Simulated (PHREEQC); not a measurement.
PHREEQC input (Pitzer model, pitzer.dat):

```
SOLUTION 1
  temp 25
  units mmol/kgw
  pH 7 charge
  B 39
  S(6) 0.012
  Ca 0.012
END
```

Output:

```
Initial solution 1.

-----------------------------Solution composition------------------------------

	Elements           Molality       Moles

	B                 3.900e-02   3.900e-02
	Ca                1.200e-05   1.200e-05
	S(6)              1.200e-05   1.200e-05

----------------------------Description of solution----------------------------

                                       pH  =   5.305      Charge balance
                                       pe  =   4.000
    Specific Conductance (µS/cm,  25°C)  = 5
                        Density (g/cm³)  =   0.99793
                               Volume (L)  =   1.00450
                        Activity of water  =   0.999
                 Ionic strength (mol/kgw)  =   5.296e-05
                       Mass of water (kg)  =   1.000e+00
                 Total alkalinity (eq/kg)  =   2.297e-16
                       Temperature (°C)  =  25.00
                  Electrical balance (eq)  =  -2.361e-16
 Percent error, 100*(Cat-|An|)/(Cat+|An|)  =  -0.00
                               Iterations  =  10
                         Gamma iterations  =   3
                      Osmotic coefficient  =   0.99999
                         Density of water  =   0.99704
                                  Total H  = 1.111294e+02
                                  Total O  = 5.562327e+01

----------------------------Distribution of species----------------------------

                                                    MacInnes  MacInnes
                                MacInnes       Log       Log       Log    mole V
   Species          Molality    Activity  Molality  Activity     Gamma  cm³/mol

   H+              4.968e-06   4.960e-06    -5.304    -5.305    -0.001      0.00
   OH-             2.072e-09   2.039e-09    -8.684    -8.691    -0.007     -4.13
   H2O             5.551e+01   9.993e-01     1.744    -0.000     0.000     18.07
B             3.900e-02
   B(OH)3          3.899e-02   3.899e-02    -1.409    -1.409     0.000     39.23
   B(OH)4-         4.603e-06   4.531e-06    -5.337    -5.344    -0.007     (0)
   B3O3(OH)4-      3.662e-07   3.549e-07    -6.436    -6.450    -0.014     (0)
   CaB(OH)4+       2.381e-09   2.377e-09    -8.623    -8.624    -0.001     (0)
   B4O5(OH)4-2     7.258e-12   6.918e-12   -11.139   -11.160    -0.021     (0)
Ca            1.200e-05
   Ca+2            1.200e-05   1.175e-05    -4.921    -4.930    -0.009    -18.23
   CaB(OH)4+       2.381e-09   2.377e-09    -8.623    -8.624    -0.001     (0)
S(6)          1.200e-05
   SO4-2           1.199e-05   1.143e-05    -4.921    -4.942    -0.021     14.22
   HSO4-           5.487e-09   5.403e-09    -8.261    -8.267    -0.007     40.25

------------------------------Saturation indices-------------------------------

  Phase               SI** log IAP   log K(298 K,   1 atm)

  Boric_acid,s     -1.38     -1.41   -0.03  B(OH)3
  Gypsum           -5.27     -9.87   -4.60  CaSO4:2H2O
  H2O(g)           -1.50     -0.00    1.50  H2O
  Portlandite     -17.12    -22.31   -5.19  Ca(OH)2

**For a gas, SI = log10(fugacity). Fugacity = pressure * phi / 1 atm.
  For ideal gases, phi = 1.
```

Precipitation was switched off in this run. Rows of some solids may be left out of the saturation table. The pe isn't typed and stays at its default of 4, so the indices of metals, sulfur and redox gases mean little. The printed conductance leaves out ions that have no diffusion coefficient in the database.
